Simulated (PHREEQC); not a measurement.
PHREEQC input (ion-association model, wateq4f.dat):

```
SOLUTION 1
  temp 56
  units mol/kgw
  pH 7 charge
  N(5) 0.08
  Cu(2) 0.04
  Cl 0.096168
  Fe(3) 5.6e-05
END
```

Output:

```
Initial solution 1.

-----------------------------Solution composition------------------------------

	Elements           Molality       Moles

	Cl                9.617e-02   9.617e-02
	Cu(2)             4.000e-02   4.000e-02
	Fe(3)             5.600e-05   5.600e-05
	N(5)              8.000e-02   8.000e-02

----------------------------Description of solution----------------------------

                                       pH  =   1.121      Charge balance
                                       pe  =   4.000
                        Activity of water  =   0.995
                 Ionic strength (mol/kgw)  =   1.979e-01
                       Mass of water (kg)  =   1.000e+00
                 Total alkalinity (eq/kg)  =  -9.611e-02
                       Temperature (°C)  =  56.00
                  Electrical balance (eq)  =  -4.726e-17
 Percent error, 100*(Cat-|An|)/(Cat+|An|)  =  -0.00
                               Iterations  =  15
                                  Total H  = 1.111084e+02
                                  Total O  = 5.574622e+01

----------------------------Distribution of species----------------------------

                                               Log       Log       Log    mole V
   Species          Molality    Activity  Molality  Activity     Gamma  cm³/mol

   H+              9.600e-02   7.572e-02    -1.018    -1.121    -0.103      0.00
   OH-             1.414e-12   9.816e-13   -11.850   -12.008    -0.158     (0)
   H2O             5.551e+01   9.949e-01     1.744    -0.002     0.000     18.29
Cl            9.617e-02
   Cl-             8.684e-02   6.071e-02    -1.061    -1.217    -0.155     (0)
   CuCl+           8.770e-03   6.193e-03    -2.057    -2.208    -0.151     (0)
   CuCl2           2.613e-04   2.735e-04    -3.583    -3.563     0.020     (0)
   FeCl+2          3.347e-05   9.371e-06    -4.475    -5.028    -0.553     (0)
   FeCl2+          1.422e-06   1.043e-06    -5.847    -5.982    -0.135     (0)
   CuCl3-          1.372e-07   9.690e-08    -6.863    -7.014    -0.151     (0)
   FeCl3           6.052e-09   6.334e-09    -8.218    -8.198     0.020     (0)
   CuCl4-2         2.017e-10   5.648e-11    -9.695   -10.248    -0.553     (0)
Cu(2)         4.000e-02
   Cu+2            3.097e-02   9.584e-03    -1.509    -2.018    -0.509     (0)
   CuCl+           8.770e-03   6.193e-03    -2.057    -2.208    -0.151     (0)
   CuCl2           2.613e-04   2.735e-04    -3.583    -3.563     0.020     (0)
   CuCl3-          1.372e-07   9.690e-08    -6.863    -7.014    -0.151     (0)
   CuOH+           1.783e-09   1.259e-09    -8.749    -8.900    -0.151     (0)
   CuCl4-2         2.017e-10   5.648e-11    -9.695   -10.248    -0.553     (0)
   Cu2(OH)2+2      3.891e-11   1.127e-11   -10.410   -10.948    -0.538     (0)
   Cu(OH)2         3.302e-14   3.456e-14   -13.481   -13.461     0.020     (0)
   Cu(OH)3-        3.730e-26   2.736e-26   -25.428   -25.563    -0.135     (0)
   Cu(OH)4-2       2.476e-37   7.173e-38   -36.606   -37.144    -0.538     (0)
Fe(3)         5.600e-05
   FeCl+2          3.347e-05   9.371e-06    -4.475    -5.028    -0.553     (0)
   Fe+3            1.777e-05   2.099e-06    -4.750    -5.678    -0.928     (0)
   FeOH+2          3.321e-06   9.300e-07    -5.479    -6.032    -0.553     (0)
   FeCl2+          1.422e-06   1.043e-06    -5.847    -5.982    -0.135     (0)
   Fe(OH)2+        1.597e-08   1.174e-08    -7.797    -7.930    -0.134     (0)
   FeCl3           6.052e-09   6.334e-09    -8.218    -8.198     0.020     (0)
   Fe2(OH)2+4      1.036e-09   7.295e-12    -8.985   -11.137    -2.152     (0)
   Fe(OH)3         6.454e-14   6.755e-14   -13.190   -13.170     0.020     (0)
   Fe3(OH)4+5      3.092e-15   1.341e-18   -14.510   -17.873    -3.363     (0)
   Fe(OH)4-        3.404e-21   2.502e-21   -20.468   -20.602    -0.134     (0)
H(0)          5.865e-14
   H2              2.932e-14   3.069e-14   -13.533   -13.513     0.020     (0)
N(5)          8.000e-02
   NO3-            8.000e-02   5.451e-02    -1.097    -1.263    -0.167     (0)
O(0)          0.000e+00
   O2              0.000e+00   0.000e+00   -56.316   -56.296     0.020     (0)

------------------------------Saturation indices-------------------------------

  Phase               SI** log IAP   log K(329 K,   1 atm)

  Atacamite        -7.95     -1.90    6.05  Cu2(OH)3Cl
  Cu(OH)2          -7.37      0.22    7.59  Cu(OH)2
  Cu2(OH)3NO3      -9.99     -1.94    8.04  Cu2(OH)3NO3
  Fe(OH)2.7Cl.3     0.02     -3.02   -3.04  Fe(OH)2.7Cl0.3
  Fe(OH)3(a)       -7.21     -2.32    4.89  Fe(OH)3
  Goethite         -0.32     -2.32   -2.00  FeOOH
  H2(g)           -10.24    -13.51   -3.27  H2
  H2O(g)           -0.79     -0.00    0.78  H2O
  Hematite          1.50     -4.64   -6.14  Fe2O3
  Maghemite       -11.02     -4.64    6.39  Fe2O3
  Melanothallite   -7.33     -4.45    2.88  CuCl2
  O2(g)           -53.24    -56.30   -3.05  O2
  Tenorite         -6.35      0.22    6.57  CuO

**For a gas, SI = log10(fugacity). Fugacity = pressure * phi / 1 atm.
  For ideal gases, phi = 1.
```

This is a speciation only: nothing precipitates in the calculation. The solution is supersaturated, for example in Hematite (slow to form), so a real one may precipitate; this is no full list. At this temperature some constants are extrapolated from 25 °C, and those without enthalpy data are left unchanged. Rows of some solids may be left out of the saturation table. The pe isn't typed and stays at its default of 4, so the indices of metals, sulfur and redox gases mean little. Solids whose constants lack an enthalpy keep their 25 °C log K in the table.
